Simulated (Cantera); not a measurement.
A perfectly stirred reactor is fed with C₂H₆ : O₂ : N₂ = 0.0046 : 0.0032 : 1 (molar parts), at 3750 Torr; it is held at 1050 K, and followed from long to short residence time.

Computed with Cantera and GRI-Mech 3.0 (53 species, 325 reactions). GRI-Mech 3.0 stops at C3 and has no aromatics, soot or wall deposition, so with more carbon than oxygen in the feed, carbon stays in small species such as C2H2 where larger ones or solid carbon would form.

**Question.** Predict: x(C₂H₆) at τ = 21.0 s; x(O₂) at τ = 21.0 s; x(CH₃) at τ = 21.0 s; x(CH₄) at τ = 21.0 s; x(C₂H₆) at τ = 27.0 ms; x(O₂) at τ = 27.0 ms; x(OH) at τ = 27.0 ms; x(CH₃) at τ = 27.0 ms; x(CH₄) at τ = 27.0 ms.

**Answer.** 
```
Property                  Result
----------------------  --------
x(C₂H₆) at τ = 21.0 s   0.000124
x(O₂) at τ = 21.0 s      4.77e-5
x(CH₃) at τ = 21.0 s     1.90e-7
x(CH₄) at τ = 21.0 s     0.00190
x(C₂H₆) at τ = 27.0 ms   0.00242
x(O₂) at τ = 27.0 ms     0.00210
x(OH) at τ = 27.0 ms     4.34e-8
x(CH₃) at τ = 27.0 ms    5.16e-7
x(CH₄) at τ = 27.0 ms    4.85e-5
```
